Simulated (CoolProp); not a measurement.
The fluid at 447.56 K and 1.02 MPa flows at 6.2 m/s in a round tube of 12.7 mm bore and 1.5 µm roughness, fully developed (64/Re and Nu = 3.66 if laminar; Colebrook and Gnielinski if turbulent). The same conditions are run with several fluids, on thermodynamics alone (safety and materials aside).

Model: reference Helmholtz-energy equation of state of each fluid (p-xylene: Zhou 2012; n-nonane: Lemmon 2006; n-dodecane: Lemmon 2004; toluene: Lemmon 2006; n-heptane: Span 2003), in CoolProp.

**Question.** Rank p-xylene, n-nonane, n-dodecane, toluene, n-heptane by Reynolds number, highest first.

**Answer.** n-heptane (381000), toluene (343000), p-xylene (327000), n-nonane (260000), n-dodecane (183000)

```
fluid       Darcy friction factor  pressure drop (Pa/m)  heat-transfer coefficient (W/(m² K))  mass flow (kg/h)
----------  ---------------------  --------------------  ------------------------------------  ----------------
p-xylene                   0.0154                 16700                                 10200              2030
n-nonane                   0.0159                 14200                                  9440              1660
n-dodecane                 0.0168                 16100                                  8750              1790
toluene                    0.0153                 16500                                 10300              2010
n-heptane                  0.0151                 12200                                 10100              1510
```

Transport values come from each fluid's own correlations.
